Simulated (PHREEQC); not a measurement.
Part of a PHREEQC output (ion-association model, wateq4f.dat) (species under 1e-09 mol/kgw left out):

```
Initial solution 1.

-----------------------------Solution composition------------------------------

	Elements           Molality       Moles

	B                 3.600e-05   3.600e-05
	F                 7.300e-02   7.300e-02
	S(6)              2.700e-02   2.700e-02
	Si                1.000e-02   1.000e-02

----------------------------Description of solution----------------------------

                                       pH  =   1.329      Charge balance
                                       pe  =   4.000
                        Activity of water  =   0.998
                 Ionic strength (mol/kgw)  =   7.457e-02
                       Mass of water (kg)  =   1.000e+00
                 Total alkalinity (eq/kg)  =  -1.270e-01
                       Temperature (°C)  =  20.00
                  Electrical balance (eq)  =  -1.297e-14
 Percent error, 100*(Cat-|An|)/(Cat+|An|)  =  -0.00
                               Iterations  =  15
                                  Total H  = 1.110994e+02
                                  Total O  = 5.561425e+01

----------------------------Distribution of species----------------------------

                                               Log       Log       Log    mole V
   Species          Molality    Activity  Molality  Activity     Gamma  cm³/mol

   H+              5.592e-02   4.689e-02    -1.252    -1.329    -0.076      0.00
   H2O             5.551e+01   9.982e-01     1.744    -0.001     0.000     18.05
B             3.600e-05
   BF4-            3.394e-05   2.617e-05    -4.469    -4.582    -0.113     (0)
   H3BO3           1.027e-06   1.045e-06    -5.988    -5.981     0.007     (0)
   BF3OH-          9.461e-07   7.296e-07    -6.024    -6.137    -0.113     (0)
   BF2(OH)2-       8.988e-08   6.931e-08    -7.046    -7.159    -0.113     (0)
F             7.300e-02
   HF              1.177e-02   1.198e-02    -1.929    -1.922     0.007     (0)
   SiF6-2          9.992e-03   4.149e-03    -2.000    -2.382    -0.382     (0)
   H2F2            4.392e-04   4.468e-04    -3.357    -3.350     0.007     (0)
   F-              2.372e-04   1.862e-04    -3.625    -3.730    -0.105     (0)
   BF4-            3.394e-05   2.617e-05    -4.469    -4.582    -0.113     (0)
   HF2-            1.046e-05   8.207e-06    -4.981    -5.086    -0.105     (0)
   BF3OH-          9.461e-07   7.296e-07    -6.024    -6.137    -0.113     (0)
   BF2(OH)2-       8.988e-08   6.931e-08    -7.046    -7.159    -0.113     (0)
S(6)          2.700e-02
   HSO4-           1.835e-02   1.462e-02    -1.736    -1.835    -0.098     (0)
   SO4-2           8.655e-03   3.570e-03    -2.063    -2.447    -0.385     (0)
Si            1.000e-02
   SiF6-2          9.992e-03   4.149e-03    -2.000    -2.382    -0.382     (0)
   H4SiO4          8.315e-06   8.459e-06    -5.080    -5.073     0.007     (0)

------------------------------Saturation indices-------------------------------

  Phase               SI** log IAP   log K(293 K,   1 atm)

  Chalcedony       -1.46     -5.07   -3.61  SiO2
  Cristobalite     -1.42     -5.07   -3.66  SiO2
  H2(g)           -10.66    -13.79   -3.13  H2
  H2O(g)           -1.64     -0.00    1.64  H2O
  O2(g)           -63.60    -66.45   -2.85  O2
  Quartz           -1.02     -5.07   -4.06  SiO2
  Silicagel        -2.00     -5.07   -3.07  SiO2
  SiO2(a)          -2.32     -5.07   -2.75  SiO2

**For a gas, SI = log10(fugacity). Fugacity = pressure * phi / 1 atm.
  For ideal gases, phi = 1.
```

Task: What share of the B does its main species hold, and what mean charge does dissolved B carry?

Result: BF4- holds 94 % of the B; over all its species the charge per B is -0.97.

Precipitation was switched off in this run. SiF6-2 is the database's only silicon fluoride. Real BF4- forms and hydrolyses slowly; the run takes it at equilibrium. Rows of some solids may be left out of the saturation table. The pe isn't typed and stays at its default of 4, so the indices of metals, sulfur and redox gases mean little.
